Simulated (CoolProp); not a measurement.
The fluid at 293.15 K and 0.009 MPa is compressed adiabatically to 0.0209 MPa with isentropic efficiency 0.75. The same conditions are run with several fluids, on thermodynamics alone (safety and materials aside).

Model: reference Helmholtz-energy equation of state of each fluid (diethyl ether: Thol 2014; hydrogen chloride: Thol 2018; CF4 (R14): Platzer 1990; trans-2-butene: Lemmon 2005; R227EA: Lemmon 2016), in CoolProp. The equations of Platzer and Polt are older, rougher fits.

Problem. Rank diethyl ether, hydrogen chloride, CF4 (R14), trans-2-butene, R227EA by work (kJ/kg), highest first.

Solution. hydrogen chloride (84.8), trans-2-butene (50.6), diethyl ether (37.8), CF4 (R14) (32.9), R227EA (16.5)

| fluid | final temperature (K) | final density (kg/m³) |
|---|---|---|
| diethyl ether | 316.4 | 0.594 |
| hydrogen chloride | 399.3 | 0.230 |
| CF4 (R14) | 338.9 | 0.653 |
| trans-2-butene | 325.0 | 0.436 |
| R227EA | 313.7 | 1.37 |
